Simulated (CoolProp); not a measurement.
Vapour-liquid equilibrium of R134a (1) + CF3OCH3 (HFE-143m) (2) at 1980 kPa; x and y are mole fractions of (1).

The numbers come from the multi-fluid Helmholtz-energy mixture model, Tillner-Roth 1994 and Akasaka 2012; pair parameters Bell 2016 in CoolProp.

Task: Give the bubble temperature and the first vapour's composition at x = 0.05, 0.35, 0.65. Is there an azeotrope?

Result: x = 0.05: 347.2 K, y = 0.056; x = 0.35: 344.4 K, y = 0.374; x = 0.65: 342.2 K, y = 0.670. No azeotrope shows between x = 0.05 and 0.95.

The pair parameters rest on a limited set of measurements; away from them the model extrapolates.
